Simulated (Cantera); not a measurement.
# Equilibrium for silicon oxide and oxynitride deposition: SiH2Cl2 + NO + H2

Charge: 1 mol SiH2Cl2, 1.4 mol NO, a varied amount of H2, at 37.0 Pa.

These are equilibrium values from Cantera (NASA tables, ideal gas, pure condensed phases), not measurements of a reactor. Candidate condensed phases: H2O, NH4Cl, Si, SiO2, Si2N2O, Si3N4; 47 gas species. The tables' values for SiCl3 are old estimates. The tables hold silica as quartz up to 1696 K and as liquid above; real silica turns to tridymite and cristobalite and melts near 1996 K. Kinetics and transport are ignored.

Stable condensed phases:

```
T in °C \ n(H2) in mol
         0.15 0.26 0.44 0.75  1.3  2.1  3.6  6.2   10   18   30   51
   1600     A    A    A    A    A    A    B    B    B    B    B    B
   1575     A    A    A    A    A    A    A    B    B    B    B    B
   1550     A    A    A    A    A    A    A    B    B    B    B    B
   1525     A    A    A    A    A    A    A    A    B    B    B    B
   1500     A    A    A    A    A    A    A    A    B    B    B    B
   1475     A    A    A    A    A    A    A    A    A    B    B    B
   1450     A    A    A    A    A    A    A    A    A    B    B    B
   1425     A    A    A    A    A    A    A    A    A    A    B    B
   1400     A    A    A    A    A    A    A    A    A    A    B    B
   1375     A    A    A    A    A    A    A    A    A    A    A    B
   1350     A    A    A    A    A    A    A    A    A    A    A    A
   1325     A    A    A    A    A    A    A    A    A    A    A    A
   1300     A    A    A    A    A    A    A    A    A    A    A    A
   1275     A    A    A    A    A    A    A    A    A    A    A    A
```

A: SiO2; B: gas only.
